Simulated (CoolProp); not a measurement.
A single-stage vapour-compression cycle with the fluid: evaporating at 282.15 K (dew point), condensing at 316.15 K (bubble point), superheat 2 K, subcooling 2 K, compressor efficiency 0.85, no pressure losses. The same conditions are run with several fluids, on thermodynamics alone (safety and materials aside).

The numbers come from the reference Helmholtz-energy equation of state of each fluid (R11: Jacobsen 1992; the fluoroketone C6F12O (FK-5-1-12): McLinden 2015; R1234ze(E): Thol 2016; neopentane: Lemmon 2006; R245fa: Akasaka 2015; tetrahydrofuran: Fiedler 2023) in CoolProp.

Q: Rank R11, the fluoroketone C6F12O (FK-5-1-12), R1234ze(E), neopentane, R245fa, tetrahydrofuran by cooling COP, highest first.

A: tetrahydrofuran (6.54), R11 (6.44), R245fa (6.20), neopentane (6.08), R1234ze(E) (5.92), the fluoroketone C6F12O (FK-5-1-12) (5.56)

```csv
fluid,pressure ratio,discharge temperature (K),refrigerating effect (kJ/kg),volumetric capacity (kJ/m³)
R11,3.28,329.6,160,555
the fluoroketone C6F12O (FK-5-1-12),4.16,316.2,65.6,176
R1234ze(E),2.79,319.5,136,2140
neopentane,2.95,316.2,245,779
R245fa,3.50,318.3,160,741
tetrahydrofuran,4.42,340.2,404,127
```

The compression ends wet for: the fluoroketone C6F12O (FK-5-1-12); neopentane.
